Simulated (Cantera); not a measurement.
Input (Python, Cantera):

```python
import numpy as np
import cantera as ct

gas = ct.Solution("gri30.yaml")
gas.TPX = 1750, 1000000, {'C2H4': 1, 'O2': 1.2, 'N2': 4.51}
reactor = ct.IdealGasConstPressureReactor(gas, energy="on", clone=False)
net = ct.ReactorNet([reactor])
net.rtol, net.atol = 1e-08, 1e-16
show = ['C2H4', 'O2', 'H2O2', 'C2H6', 'HO2']
times = np.geomspace(8e-06, 1, 16)

steps = ct.SolutionArray(gas, extra=["t"])
rows = []
print(f"{'t/s':>10s}{'T/K':>9s}{'P/Pa':>11s}" + "".join(f"{s:>11s}" for s in show))
for t in times:
    while net.time < t:
        t_next = net.step()
        steps.append(gas.state, t=t_next)
    rows.append([np.interp(t, steps.t, y) for y in (steps.T, steps.P, *steps(*show).X.T)])
    print(f"{t:10.3e}{rows[-1][0]:9.1f}{rows[-1][1]:11.4g}" + "".join(f"{x:11.3e}" for x in rows[-1][2:]))
rate = np.gradient(steps.T, steps.t)
print("integrator steps:", len(steps.t))
if steps.T.max() > steps.T[0] + 200:
    print(f"time of steepest temperature rise: {steps.t[rate.argmax()]:.4e} s")
gas.TPX = 1750, 1000000, {'C2H4': 1, 'O2': 1.2, 'N2': 4.51}
gas.equilibrate("HP")
print(f"equilibrium (HP): T = {gas.T:.1f} K  " + "  ".join(f"{s} {gas[s].X[0]:.3e}" for s in show))
```

Result:

```
       t/s      T/K       P/Pa       C2H4         O2       H2O2       C2H6        HO2
 8.000e-06   2870.3      1e+06  1.678e-05  4.120e-06  4.654e-09  1.839e-07  1.215e-08
 1.749e-05   2853.4      1e+06  2.747e-06  2.705e-06  2.837e-09  2.665e-08  7.493e-09
 3.825e-05   2841.3      1e+06  4.046e-08  2.465e-06  2.493e-09  9.317e-11  6.694e-09
 8.365e-05   2836.8      1e+06  6.142e-12  2.682e-06  2.672e-09  2.933e-16  7.295e-09
 1.829e-04   2838.4      1e+06  6.757e-14  2.776e-06  2.749e-09  6.236e-18  7.553e-09
 4.000e-04   2839.4      1e+06  5.056e-14  2.811e-06  2.777e-09  3.873e-18  7.646e-09
 8.747e-04   2839.6      1e+06  4.864e-14  2.818e-06  2.783e-09  3.628e-18  7.666e-09
 1.913e-03   2839.6      1e+06  4.855e-14  2.819e-06  2.783e-09  3.618e-18  7.667e-09
 4.183e-03   2839.6      1e+06  4.855e-14  2.819e-06  2.783e-09  3.617e-18  7.667e-09
 9.146e-03   2839.6      1e+06  4.855e-14  2.819e-06  2.783e-09  3.617e-18  7.667e-09
 2.000e-02   2839.6      1e+06  4.855e-14  2.819e-06  2.783e-09  3.617e-18  7.667e-09
 4.373e-02   2839.6      1e+06  4.855e-14  2.819e-06  2.783e-09  3.617e-18  7.667e-09
 9.564e-02   2839.6      1e+06  4.855e-14  2.819e-06  2.783e-09  3.617e-18  7.667e-09
 2.091e-01   2839.6      1e+06  4.855e-14  2.819e-06  2.783e-09  3.617e-18  7.667e-09
 4.573e-01   2839.6      1e+06  4.855e-14  2.819e-06  2.783e-09  3.617e-18  7.667e-09
 1.000e+00   2839.6      1e+06  4.855e-14  2.819e-06  2.783e-09  3.617e-18  7.667e-09
integrator steps: 1609
time of steepest temperature rise: 1.3090e-06 s
equilibrium (HP): T = 2839.6 K  C2H4 5.303e-14  O2 2.819e-06  H2O2 2.783e-09  C2H6 4.306e-18  HO2 7.667e-09
```

Model: GRI-Mech 3.0 (53 species, 325 reactions), integrated in Cantera. GRI-Mech 3.0 was tuned for natural gas; its chemistry of ethylene as a main component is partial and can be far from experiment.
